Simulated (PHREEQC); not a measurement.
Part of a PHREEQC output (ion-association model, phreeqc.dat) (species under 1e-09 mol/kgw left out):

```
Initial solution 1.

-----------------------------Solution composition------------------------------

	Elements           Molality       Moles

	Cl                1.000e-04   1.000e-04
	K                 2.600e-05   2.600e-05
	Na                1.900e-03   1.900e-03
	Si                1.300e-05   1.300e-05
	Tma               1.000e-04   1.000e-04

----------------------------Description of solution----------------------------

                                       pH  =  11.144      Charge balance
                                       pe  =   4.000
    Specific Conductance (µS/cm,  25°C)  = 468
                        Density (g/cm³)  =   1.01036
                               Volume (L)  =   0.98984
                        Activity of water  =   1.000
                 Ionic strength (mol/kgw)  =   2.026e-03
                       Mass of water (kg)  =   1.000e+00
                 Total alkalinity (eq/kg)  =   1.926e-03
                       Temperature (°C)  =  25.00
                           Pressure (atm)  = 300.00
                  Electrical balance (eq)  =  -4.687e-14
 Percent error, 100*(Cat-|An|)/(Cat+|An|)  =  -0.00
                               Iterations  =   9
                                  Total H  = 1.110144e+02
                                  Total O  = 5.550818e+01

----------------------------Distribution of species----------------------------

                                               Log       Log       Log    mole V
   Species          Molality    Activity  Molality  Activity     Gamma  cm³/mol

   OH-             1.913e-03   1.821e-03    -2.718    -2.740    -0.022     -3.07
   H2O             5.551e+01   9.999e-01     1.744    -0.000     0.000     17.83
Cl            1.000e-04
   Cl-             1.000e-04   9.518e-05    -4.000    -4.021    -0.021     18.27
K             2.600e-05
   K+              2.600e-05   2.474e-05    -4.585    -4.607    -0.021      9.93
Na            1.900e-03
   Na+             1.900e-03   1.810e-03    -2.721    -2.742    -0.021     -0.57
Si            1.300e-05
   H3SiO4-         1.238e-05   1.178e-05    -4.907    -4.929    -0.021     28.73
   H4SiO4          4.290e-07   4.292e-07    -6.368    -6.367     0.000     52.46
   H2SiO4-2        1.925e-07   1.587e-07    -6.716    -6.799    -0.084     (0)
Tma           1.000e-04
   Tma+            1.000e-04   9.520e-05    -4.000    -4.021    -0.021     (0)

------------------------------Saturation indices-------------------------------

  Phase               SI** log IAP   log K(298 K, 300 atm)

  Chalcedony       -2.85     -6.37   -3.52  SiO2
  H2(g)           -30.34    -33.59   -3.25  H2
  H2O(g)           -1.41     -0.00    1.41  H2O
  Halite           -8.38     -6.76    1.62  NaCl
  O2(g)           -22.42    -25.47   -3.05  O2
  Quartz           -2.42     -6.37   -3.95  SiO2
  SiO2(a)          -3.57     -6.37   -2.80  SiO2
  Sylvite          -9.58     -8.63    0.95  KCl

**For a gas, SI = log10(fugacity). Fugacity = pressure * phi / 1 atm.
  For ideal gases, phi = 1.
```

Question: What share of the Si does its main species hold, and what mean charge does dissolved Si carry?

Answer: H3SiO4- holds 95 % of the Si; over all its species the charge per Si is -0.98.

This is a speciation only: nothing precipitates in the calculation. Species that the database lacks are ignored. Under pressure, the constants of complexes without a molar volume in the database are unreliable. (CH3)4N+ isn't in the database: it is added as a free cation with an ion size of 4 Å. Rows of some solids may be left out of the saturation table. The pe isn't typed and stays at its default of 4, so the indices of metals, sulfur and redox gases mean little. The printed conductance leaves out ions that have no diffusion coefficient in the database. Solids without a molar volume get a wrong pressure term in the table.
